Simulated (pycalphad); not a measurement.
**Phase fractions of Ti-0.3V-20.78Si (at.%)**

Source of the numbers: pycalphad with the COST 507 light-alloy database (1999); pressure 1 atm. These are 1990s assessments: newer ones move some temperatures and phases. The system is extrapolated from its subsystems; higher-order compounds may be missing. Amounts are mole fractions of atoms. Kinetics are ignored, which matters at the lower temperatures.

```
T (K)      LIQUID      SI3TI5      BCC_A2       SITI3  HCP_A3
-----  ----------  ----------  ----------  ----------  ------
2050        1.000           -           -           -       -
1950        0.971       0.029           -           -       -
1850        0.854       0.146           -           -       -
1750        0.762       0.238           -           -       -
1650   (withheld)  (withheld)           -           -       -
1550            -       0.519       0.481           -       -
1450            -       0.527       0.473           -       -
1350            -           -       0.194       0.806       -
1250            -           -  (withheld)  (withheld)       -
1150            -           -       0.180       0.820       -
1050            -           -       0.037       0.827   0.137
950             -           -       0.006       0.828   0.166
850             -           -       0.002       0.829   0.170
750             -           -       0.002       0.829   0.169
650             -           -       0.002       0.829   0.169
550             -           -       0.003       0.830   0.168
```

Question: Complete the blanks.

Answer: 
- 1650, LIQUID: 0.684
- 1650, SI3TI5: 0.316
- 1250, BCC_A2: 0.186
- 1250, SITI3: 0.814

Database names, with the compositions (at.%) that they take in these runs: SI3TI5: Ti 63 Si 36; SITI3: Ti 75 Si 25. BCC_A2 is bcc; HCP_A3 is hcp.
